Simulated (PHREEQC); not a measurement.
Predominance of As at 25 °C: total As 2e-08 mol/kgw, in an inert sodium salt; pH is set by adding NaOH or an inert acid, and the ionic strength runs from 0.0010 to 0.14 mol/kgw over the map. No CO2 enters from the air. The second axis is pe, inside the stability field of water, with full redox equilibrium. Solids allowed: Arsenolite, As_native. Others were left out.  Each point names the form that holds most of the As.

Model: ion-association model, wateq4f.dat, run in PHREEQC.

### Question
Which form predominates at each of these points? (1) pH 13, pe 2 (Eh 0.12 V); (2) pH 6, pe 8 (Eh 0.47 V); (3) pH 6, pe -2.5 (Eh -0.15 V); (4) pH 9, pe 5 (Eh 0.30 V); (5) pH 1, pe 11 (Eh 0.65 V); (6) pH 1, pe 12.5 (Eh 0.74 V); (7) pH 9, pe 0.5 (Eh 0.03 V).

### Answer
(1) AsO4-3; (2) H2AsO4-; (3) H3AsO3 (aq); (4) HAsO4-2; (5) H3AsO4 (aq); (6) H3AsO4 (aq); (7) HAsO4-2.

Phases and species missing from the database can't appear, and slow reactions may keep a real system off this map.
